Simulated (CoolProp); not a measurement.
The fluid at 438.7 K and 0.428 MPa flows at 4.9 m/s in a round tube of 25 mm bore and 45 µm roughness, fully developed (64/Re and Nu = 3.66 if laminar; Colebrook and Gnielinski if turbulent). The same conditions are run with several fluids, on thermodynamics alone (safety and materials aside).

Values from CoolProp's reference Helmholtz-energy equation of state of each fluid (ethylbenzene: Zhou 2012; n-nonane: Lemmon 2006; o-xylene: Zhou 2012; n-dodecane: Lemmon 2004; n-octane: Beckmüller 2019).

### Question
Rank ethylbenzene, n-nonane, o-xylene, n-dodecane, n-octane by Reynolds number, highest first.

### Answer
ethylbenzene (477000), n-octane (470000), o-xylene (427000), n-nonane (388000), n-dodecane (272000)

| fluid | Darcy friction factor | pressure drop (Pa/m) | heat-transfer coefficient (W/(m² K)) | mass flow (kg/h) |
|---|---|---|---|---|
| ethylbenzene | 0.0232 | 8140 | 10900 | 6330 |
| n-nonane | 0.0233 | 6660 | 9640 | 5160 |
| o-xylene | 0.0232 | 8360 | 10300 | 6480 |
| n-dodecane | 0.0235 | 7210 | 8520 | 5530 |
| n-octane | 0.0232 | 6360 | 10100 | 4950 |

Transport values come from each fluid's own correlations; those of ethylbenzene are estimates that may be off by 10 % or more.
